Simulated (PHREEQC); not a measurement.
## Hard or scaling water: an equilibrium model

Dissolve 0.0011 mol/kgw CaSO4, 0.029 mol/kgw Na2SO4 and 0.00022 mol/kgw NaCl at 25 °C. Closed to the air; pH follows from the charge balance.

Equilibrium calculation in PHREEQC: ion-association model, wateq4f.dat.

### Question
Give the saturation index SI = log(IAP/K) of Mirabilite (Na2SO4:10H2O), Gypsum (CaSO4:2H2O), before anything precipitates. Which could form?

### Answer
Mirabilite -3.59; Gypsum -1.01. All of them are undersaturated.
